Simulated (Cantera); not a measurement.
Cantera run:

```python
import numpy as np
import cantera as ct

gas_names = """
    N
""".split()
cond_names = """
    C(gr) TiN(s) TiN(L) TiC(s) TiC(L)
""".split()


# ... load() reads the species with a 1 bar reference pressure and builds the phases ...
species = {s.name: s for s in load("nasa_gas.yaml", gas_names) + load("nasa_condensed.yaml", cond_names)}
# Each term lists the table entries of one substance; the one whose range holds T is used.
reactions = {
    'C + TiN = TiC + N(g)':
        [(-1, ['C(gr)']), (-1, ['TiN(s)', 'TiN(L)']), (1, ['TiC(s)', 'TiC(L)']), (1, ['N'])],
}


def pick(names, T):
    return next(species[n] for n in names if species[n].thermo.min_temp <= T <= species[n].thermo.max_temp)


results = []
for label, terms in reactions.items():
    print(label)
    print("     T/K   dH/kJ  dS/(J/K)   dG/kJ   log10 K")
    for T in [300, 2000, 2050, 2100, 2150, 2200, 2250, 2300]:
        used = [(nu, pick(names, T)) for nu, names in terms]
        dH = sum(nu * s.thermo.h(T) for nu, s in used) / 1e6
        dS = sum(nu * s.thermo.s(T) for nu, s in used) / 1e3
        dG = dH - T * dS / 1e3
        logK = -dG * 1e6 / (ct.gas_constant * T * np.log(10))
        results.append((label, T, dH, dS, dG, logK, [s.name for _, s in used]))
        print(f"{T:8g} {dH:8.1f} {dS:8.1f} {dG:8.1f} {logK:8.2f}")
```

Result:

```
C + TiN = TiC + N(g)
     T/K   dH/kJ  dS/(J/K)   dG/kJ   log10 K
     300    626.2    141.6    583.8  -101.64
    2000    623.6    142.9    337.8    -8.82
    2050    623.3    142.8    330.6    -8.42
    2100    623.0    142.6    323.5    -8.05
    2150    622.7    142.5    316.4    -7.69
    2200    622.4    142.3    309.3    -7.34
    2250    622.1    142.2    302.2    -7.01
    2300    621.8    142.0    295.0    -6.70
```

Cantera with NASA thermochemical tables; ideal gases at 1 bar, condensed phases pure. TiN, TiC: taken at fixed stoichiometry. Condensed species are held in their standard states even where they would react or evaporate.
